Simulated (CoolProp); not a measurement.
The fluid at 292.77 K and 0.155 MPa (gas) is heated at constant pressure to 361.2 K. The same conditions are run with several fluids, on thermodynamics alone (safety and materials aside).

Computed with CoolProp (reference Helmholtz-energy equation of state of each fluid (R142b: Lemmon 2006; R124: de Vries 1995; R1234yf: Lemmon 2022; carbonyl sulfide: Lemmon 2006; CF4 (R14): Platzer 1990)). The equations of Platzer and Polt are older, rougher fits.

```json
[
 {"fluid": "R142b", "heat (kJ/kg)": "61.8", "final density (kg/m³)": "___"},
 {"fluid": "R124", "heat (kJ/kg)": "53.6", "final density (kg/m³)": "___"},
 {"fluid": "R1234yf", "heat (kJ/kg)": "___", "final density (kg/m³)": "___"},
 {"fluid": "carbonyl sulfide", "heat (kJ/kg)": "___", "final density (kg/m³)": "3.13"},
 {"fluid": "CF4 (R14)", "heat (kJ/kg)": "___", "final density (kg/m³)": "___"}
]
```

### Question
What belongs in the gaps?

### Answer

- R142b, final density (kg/m³): 5.29
- R124, final density (kg/m³): 7.19
- R1234yf, heat (kJ/kg): 65.7
- R1234yf, final density (kg/m³): 5.99
- carbonyl sulfide, heat (kJ/kg): 49.6
- CF4 (R14), heat (kJ/kg): 50.5
- CF4 (R14), final density (kg/m³): 4.55
